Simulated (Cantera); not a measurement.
A perfectly stirred reactor is fed with 5.62 % CH₄, 0.320 % H₂, 19.3 % O₂, 72.5 % N₂, 2.19 % H₂O, equivalence ratio 0.59, at 10500 Torr; it is adiabatic with a 675 K inlet, and is followed from long to short residence time, starting on the burning branch (τ in s: 0.45, 0.19, 0.082, 0.035, 0.015, 0.0063, 0.0027, 0.0011, 0.00048, 0.0002, 8.7e-05).

Model: GRI-Mech 3.0 (53 species, 325 reactions), integrated in Cantera. The pressure lies above the range GRI-Mech 3.0 was tuned for (to about 10 atm).

One state of this run: T (K) = 1821; x CH₄ = 0.000734; x H₂ = 0.000944; x O₂ = 0.0857; x CH₂O = 9.16e-5; x HCN = 9.24e-8; x H₂O₂ = 1.97e-6. x: mole fraction; the columns are a selection and need not sum to one.

Which value of τ (s) does it belong to?
A) 0.015
B) 0.082
C) 8.7e-5
D) 0.035

C, 8.7e-5
